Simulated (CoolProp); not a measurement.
The fluid at 298.15 K and 0.0583 MPa expands adiabatically to 0.00508 MPa with isentropic efficiency 0.7. The same conditions are run with several fluids, on thermodynamics alone (safety and materials aside).

The numbers come from the reference Helmholtz-energy equation of state of each fluid (R141b: Lemmon 2006; dry air: Lemmon 2000; R115: Lemmon 2016; R1234ze(E): Thol 2016; CH3F (R41): Lemmon 2006) in CoolProp. Blends and air are pseudo-pure fits.

```json
[
 {"fluid": "R141b", "work (kJ/kg)": "31.7", "final temperature (K)": "251.6", "final density (kg/m³)": "0.285"},
 {"fluid": "dry air", "work (kJ/kg)": "105", "final temperature (K)": "193.2", "final density (kg/m³)": "0.0916"},
 {"fluid": "R115", "work (kJ/kg)": "24.8", "final temperature (K)": "261.4", "final density (kg/m³)": "0.362"},
 {"fluid": "R1234ze(E)", "work (kJ/kg)": "33.2", "final temperature (K)": "257.7", "final density (kg/m³)": "0.271"},
 {"fluid": "CH3F (R41)", "work (kJ/kg)": "94.4", "final temperature (K)": "206.8", "final density (kg/m³)": "0.101"}
]
```
